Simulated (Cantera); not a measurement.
Cantera run:

```python
import numpy as np
import cantera as ct

gas_names = """
    C CCL CCLF3 CCL2 CCL2F2 CCL3 CCL3F CCL4 CF CF2 CF3 CF4 C2 C2CL2 C2CL4 C2CL6 C2F2 C2F4 C3 C4 C5 CL
    CLF CLF3 CL2 F F2
""".split()
cond_names = """
    C(gr)
""".split()


def load(file, names, dense=False):
    # The tables refer to 1 bar. Condensed volumes are neglected.
    table = {s.name: s for s in ct.Species.list_from_file(file)}
    out = []
    for n in names:
        d = dict(table[n].input_data)
        d["thermo"] = dict(d["thermo"], **{"reference-pressure": 1e5})
        if dense:
            d["equation-of-state"] = {"model": "constant-volume", "density": "1e6 g/cm^3"}
        out.append(ct.Species.from_dict(d))
    return out


gas = ct.Solution(thermo="ideal-gas", species=load("nasa_gas.yaml", gas_names))
cond = {s.name: ct.Solution(thermo="fixed-stoichiometry", species=[s], name=s.name)
        for s in load("nasa_condensed.yaml", cond_names, dense=True)}
atoms = {
    'CCl4': {'C': 1, 'CL': 4},
    'F2': {'F': 2},
}
top_T = {'C(gr)': 4500}  # K; cautious upper limits of use, not melting points


def equilibrate(T, P, feed):
    n = {}
    for name, mol in feed.items():
        for a, k in atoms[name].items():
            n[a] = n.get(a, 0.0) + k * mol
    gas.TPX = T, P, n
    mass = sum(n.values()) * gas.mean_molecular_weight
    gas.equilibrate("TP")
    valid = [c for c in cond.values() if c.min_temp <= T <= top_T.get(c.name, c.max_temp)]
    mix = ct.Mixture([(gas, mass / gas.mean_molecular_weight)] + [(c, 0.0) for c in valid])
    mix.T, mix.P = T, P
    mix.equilibrate("TP", solver="vcs", rtol=1e-11, max_steps=5000)
    return mix


results = []
feed = {'CCl4': 1, 'F2': 0.046}  # mol
T = 1498.15  # K
P = 380  # Pa
mix = equilibrate(T, P, feed)
results.append((T, P, feed, dict(zip(mix.species_names, mix.species_moles))))
print(gas.report(threshold=1e-06))
for i in range(1, mix.n_phases):
    print(f"{mix.phase(i).name:16s} {mix.phase_moles(i):12.5e} mol")
```

It prints:

```
       temperature   1498.2 K
          pressure   380 Pa
           density   0.0015273 kg/m^3
  mean mol. weight   50.064 kg/kmol
   phase of matter   gas

                          1 kg             1 kmol
                     ---------------   ---------------
          enthalpy        1.9732e+06        9.8786e+07  J
   internal energy        1.7244e+06         8.633e+07  J
           entropy              5743        2.8752e+05  J/K
    Gibbs function       -6.6307e+06       -3.3196e+08  J
 heat capacity c_p            574.07             28740  J/K
 heat capacity c_v               408             20426  J/K

                      mass frac. Y      mole frac. X     chem. pot. / RT
                     ---------------   ---------------   ---------------
             CCLF3         0.0011819        0.00056648           -112.58
            CCL2F2        8.5862e-05        3.5553e-05           -100.35
             CCL3F        4.6695e-06        1.7019e-06           -88.114
               CF2        5.8367e-05        5.8432e-05           -63.503
               CF3        4.3431e-06        3.1509e-06           -94.161
               CF4          0.013199         0.0075086           -124.82
             C2CL2        6.8458e-06        3.6106e-06            -41.22
                CL           0.41909           0.59186           -18.423
               CLF        5.7936e-05        5.3271e-05           -49.081
               CL2           0.56629           0.39987           -36.845
                 F        1.3952e-05        3.6765e-05           -30.658
     [  +16 minor]        1.2039e-06        5.3062e-07

C(gr)             9.76495e-01 mol
```

Method: chemical equilibrium by Gibbs-energy minimisation in Cantera with the NASA 1993 tables (ideal gas, pure condensed phases). Gases not in the tables: C2F6 and larger saturated fluorocarbons.
